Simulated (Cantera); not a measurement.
Cantera run:

```python
import numpy as np
import cantera as ct

gas_names = """
    O2 SO2
""".split()
cond_names = """
    Fe(d) FeO(L) FeS(L) Fe2O3(s) Fe3O4(s)
""".split()


# ... load() reads the species with a 1 bar reference pressure and builds the phases ...
species = {s.name: s for s in load("nasa_gas.yaml", gas_names) + load("nasa_condensed.yaml", cond_names)}
T = 1675
g = {n: (s.thermo.h(T) - T * s.thermo.s(T)) / (ct.gas_constant * T * np.log(10)) for n, s in species.items()}
valid = cond_names  # the entries whose range holds T


def stable(la, lb):
    # potentials (over RT ln 10) of the two non-metals from log10 p(O2) and log10 p(SO2) in bar
    mu = {}
    mu["O"] = (g["O2"] + la) / 2
    mu["S"] = (g["SO2"] + lb - 2 * mu["O"]) / 1
    cost = {}
    for n in valid:
        c = species[n].composition
        cost[n] = (g[n] - sum(c.get(e, 0) * m for e, m in mu.items())) / c["Fe"]
    return min(cost, key=cost.get)


results = []
for lb in [1, -0.7, -2.3, -4, -5.7, -7.3, -9, -10.7, -12.3, -14]:
    row = [stable(la, lb) for la in [-14, -13.1, -12.1, -11.2, -10.2, -9.3, -8.4, -7.4, -6.5, -5.6, -4.6, -3.7, -2.8, -1.8, -0.9, 0.1, 1]]
    results.append(row)
    print(f"{lb:6.1f}  " + " ".join(f"{valid.index(n):x}" for n in row))
print("key: " + ", ".join(f"{i:x} {n}" for i, n in enumerate(valid)))
```

It prints:

```
   1.0  2 2 2 2 2 2 2 2 2 4 4 4 4 4 4 3 3
  -0.7  2 2 2 2 2 2 2 1 1 4 4 4 4 4 4 3 3
  -2.3  2 2 2 2 2 2 1 1 1 4 4 4 4 4 4 3 3
  -4.0  2 2 2 2 2 1 1 1 1 4 4 4 4 4 4 3 3
  -5.7  2 2 2 0 1 1 1 1 1 4 4 4 4 4 4 3 3
  -7.3  2 2 0 0 1 1 1 1 1 4 4 4 4 4 4 3 3
  -9.0  0 0 0 0 1 1 1 1 1 4 4 4 4 4 4 3 3
 -10.7  0 0 0 0 1 1 1 1 1 4 4 4 4 4 4 3 3
 -12.3  0 0 0 0 1 1 1 1 1 4 4 4 4 4 4 3 3
 -14.0  0 0 0 0 1 1 1 1 1 4 4 4 4 4 4 3 3
key: 0 Fe(d), 1 FeO(L), 2 FeS(L), 3 Fe2O3(s), 4 Fe3O4(s)
```

Standard-state values (1 bar) from the NASA 1993 polynomials, evaluated with Cantera. FeO, FeS: taken at fixed stoichiometry. Part of the grid cannot be reached: there another gas would pass 10 bar, or a non-metal would condense.
